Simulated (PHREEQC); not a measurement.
PHREEQC input (ion-association model, wateq4f.dat):

```
SOLUTION_MASTER_SPECIES
  An  An-  0  An  62.0  # stands for a non-complexing anion
SOLUTION_SPECIES
  An- = An-
    -log_k 0
    -gamma 3.0 0
PHASES
  Fix_H+
    H+ = H+
    -log_k 0
SOLUTION 1
  temp 25
  units mmol/kgw
  pH 7 charge
  Cl 0.7918
  Ba 0.39
  Cu(2) 0.0059
  Na 50
  An 50
END
SELECTED_OUTPUT 1
  -reset false
  -pH true
  -pe true
  -ionic_strength true
  -water true
  -totals Ba Cl Cu Na Cu(1) Cu(2)
  -molalities Hfo_wOH Hfo_wOH2+ Hfo_wO- Hfo_sOH Hfo_sOH2+ Hfo_sO- Hfo_sOHBa+2 Hfo_wOBa+ Hfo_sOCu+ Hfo_wOCu+
  -saturation_indices Tenorite Atacamite Halite
USER_PUNCH 1
  -headings sigma psi
  10 PUNCH EDL("sigma", "Hfo"), EDL("psi", "Hfo")
PRINT
  -reset false
USE solution 1
SURFACE 1
  Hfo_wOH 0.00130337 600 0.58
  Hfo_sOH 3.25843e-05
EQUILIBRIUM_PHASES 1
  Fix_H+ -3 HAn 10
    -force_equality true
  O2(g) -0.68 10
END
# ... the last block is repeated for the other 16 points of pH, with NaOH or the acid as the point needs
```

Selected output (columns that matter, 17 of 17 rows; pH added in front):

```
pH	mu	Ba	Cu	Na	m_Hfo_wOH	m_Hfo_wOH2+	m_Hfo_wO-	m_Hfo_sOH	m_Hfo_sOH2+	si_Tenorite	si_Atacamite	si_Halite	sigma	psi
3	0.053007	0.00039	5.8958e-06	0.05	4.5343e-05	0.001258	3.7441e-08	1.1335e-06	3.1446e-05	-7.1738	-12.642	-6.1626	0.35753	0.16841
3.38	0.052295	0.00039	5.8767e-06	0.05	9.7148e-05	0.001206	1.7927e-07	2.4272e-06	3.0133e-05	-6.4137	-11.501	-6.1617	0.34272	0.16659
3.75	0.051969	0.00039	5.7831e-06	0.05	0.0001832	0.0011195	6.8679e-07	4.5663e-06	2.7903e-05	-5.6799	-10.403	-6.1613	0.31798	0.16291
4.12	0.051785	0.00039	5.3727e-06	0.05	0.00030402	0.00099713	2.1235e-06	7.4988e-06	2.4595e-05	-4.9715	-9.3565	-6.1611	0.28285	0.15701
4.5	0.051652	0.00038999	4.0208e-06	0.05	0.00044875	0.00084885	5.4347e-06	1.0687e-05	2.0216e-05	-4.3372	-8.4676	-6.1609	0.23996	0.14867
4.88	0.051544	0.00038999	1.8957e-06	0.05	0.00059281	0.00069829	1.1529e-05	1.3338e-05	1.5711e-05	-3.9036	-7.9804	-6.1608	0.19583	0.13836
5.25	0.051459	0.00038996	5.8328e-07	0.05	0.00071633	0.00056523	2.0797e-05	1.5534e-05	1.2258e-05	-3.6757	-7.8945	-6.1607	0.15573	0.12676
5.62	0.05139	0.00038987	1.4537e-07	0.05	0.00081537	0.00045329	3.3599e-05	1.7416e-05	9.6824e-06	-3.5402	-7.9934	-6.1606	0.12052	0.11387
6	0.051333	0.00038958	3.2978e-08	0.05	0.00089016	0.0003619	5.016e-05	1.876e-05	7.6268e-06	-3.4293	-8.1516	-6.1605	0.090121	0.099434
6.38	0.051284	0.00038856	7.7458e-09	0.05	0.00094077	0.00029197	6.9442e-05	1.9104e-05	5.929e-06	-3.3212	-8.3155	-6.1605	0.065387	0.083892
6.75	0.05124	0.00038546	2.3719e-09	0.05	0.00097212	0.00023957	9.0366e-05	1.7517e-05	4.3169e-06	-3.194	-8.431	-6.1604	0.046267	0.067928
7.12	0.051192	0.00037839	1.4e-09	0.05	0.00099058	0.00019696	0.00011413	1.2762e-05	2.5375e-06	-2.9999	-8.4128	-6.1603	0.031333	0.051556
7.5	0.051141	0.00036874	1.8531e-09	0.05	0.00099787	0.00016157	0.00014119	6.2646e-06	1.0143e-06	-2.7155	-8.224	-6.1603	0.019089	0.034353
7.88	0.051139	0.00036142	3.1893e-09	0.050039	0.00099569	0.00013569	0.00016738	2.085e-06	2.8413e-07	-2.4414	-8.0556	-6.1599	0.0085594	0.016302
8.25	0.051152	0.00035678	4.5976e-09	0.050084	0.00098799	0.00011704	0.00019106	5.6464e-07	6.6888e-08	-2.2744	-8.0918	-6.1596	-0.0010259	-0.001986
8.62	0.051165	0.00034878	5.811e-09	0.050138	0.00097177	9.9538e-05	0.00021734	1.4497e-07	1.4849e-08	-2.1708	-8.2545	-6.1591	-0.010669	-0.020138
9	0.051162	0.00032107	7.7358e-09	0.050237	0.0009266	7.6136e-05	0.00025834	4.2853e-08	3.5212e-09	-2.046	-8.3848	-6.1582	-0.020774	-0.036955
```

The database's constant for dissolved Cu(OH)2 is higher than later reviews accept. The oxide is taken as insoluble; below pH 4 it would dissolve.
